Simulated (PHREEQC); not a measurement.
Part of a PHREEQC output (ion-association model, phreeqc.dat) (species under 1e-09 mol/kgw left out):

```
Initial solution 1.

-----------------------------Solution composition------------------------------

	Elements           Molality       Moles

	B                 8.600e-05   8.600e-05
	Cu(2)             4.400e-04   4.400e-04
	F                 3.440e-04   3.440e-04
	S(6)              4.400e-04   4.400e-04

----------------------------Description of solution----------------------------

                                       pH  =   3.624      Charge balance
                                       pe  =   4.000
    Specific Conductance (µS/cm,  25°C)  = 202
                        Density (g/cm³)  =   0.99713
                               Volume (L)  =   1.00297
                        Activity of water  =   1.000
                 Ionic strength (mol/kgw)  =   1.903e-03
                       Mass of water (kg)  =   1.000e+00
                 Total alkalinity (eq/kg)  =  -3.440e-04
                       Temperature (°C)  =  25.00
                  Electrical balance (eq)  =   1.063e-17
 Percent error, 100*(Cat-|An|)/(Cat+|An|)  =   0.00
                               Iterations  =  10
                                  Total H  = 1.110130e+02
                                  Total O  = 5.550823e+01

----------------------------Distribution of species----------------------------

                                               Log       Log       Log    mole V
   Species          Molality    Activity  Molality  Activity     Gamma  cm³/mol

   H+              2.489e-04   2.379e-04    -3.604    -3.624    -0.020      0.00
   H2O             5.551e+01   1.000e+00     1.744    -0.000     0.000     18.07
B             8.600e-05
   H3BO3           8.593e-05   8.597e-05    -4.066    -4.066     0.000     39.23
   BF2(OH)2-       5.417e-08   5.161e-08    -7.266    -7.287    -0.021     (0)
   BF(OH)3-        8.737e-09   8.324e-09    -8.059    -8.080    -0.021     (0)
   BF3OH-          3.437e-09   3.274e-09    -8.464    -8.485    -0.021     (0)
Cu(2)         4.400e-04
   Cu+2            4.148e-04   3.434e-04    -3.382    -3.464    -0.082    -26.57
   CuSO4           2.363e-05   2.364e-05    -4.627    -4.626     0.000     13.09
   CuF+            1.595e-06   1.520e-06    -5.797    -5.818    -0.021     (0)
   CuOH+           1.515e-08   1.444e-08    -7.820    -7.841    -0.021     (0)
F             3.440e-04
   F-              2.554e-04   2.432e-04    -3.593    -3.614    -0.021     -1.30
   HF              8.674e-05   8.677e-05    -4.062    -4.062     0.000     12.50
   CuF+            1.595e-06   1.520e-06    -5.797    -5.818    -0.021     (0)
   HF2-            8.499e-08   8.098e-08    -7.071    -7.092    -0.021     22.07
   BF2(OH)2-       5.417e-08   5.161e-08    -7.266    -7.287    -0.021     (0)
   BF(OH)3-        8.737e-09   8.324e-09    -8.059    -8.080    -0.021     (0)
   BF3OH-          3.437e-09   3.274e-09    -8.464    -8.485    -0.021     (0)
S(6)          4.400e-04
   SO4-2           4.082e-04   3.371e-04    -3.389    -3.472    -0.083     14.56
   CuSO4           2.363e-05   2.364e-05    -4.627    -4.626     0.000     13.09
   HSO4-           8.184e-06   7.797e-06    -5.087    -5.108    -0.021     40.29

------------------------------Saturation indices-------------------------------

  Phase               SI** log IAP   log K(298 K,   1 atm)

  H2(g)           -15.30    -18.40   -3.10  H2
  H2O(g)           -1.50     -0.00    1.50  H2O
  O2(g)           -52.69    -55.59   -2.89  O2

**For a gas, SI = log10(fugacity). Fugacity = pressure * phi / 1 atm.
  For ideal gases, phi = 1.
```

Question: What share of the F does its main species hold, and what mean charge does dissolved F carry?

Answer: F- holds 74 % of the F; over all its species the charge per F is -0.74.

No solid was allowed to form. Species that the database lacks are ignored. Real BF4- forms and hydrolyses slowly; the run takes it at equilibrium. Rows of some solids may be left out of the saturation table. The pe isn't typed and stays at its default of 4, so the indices of metals, sulfur and redox gases mean little.
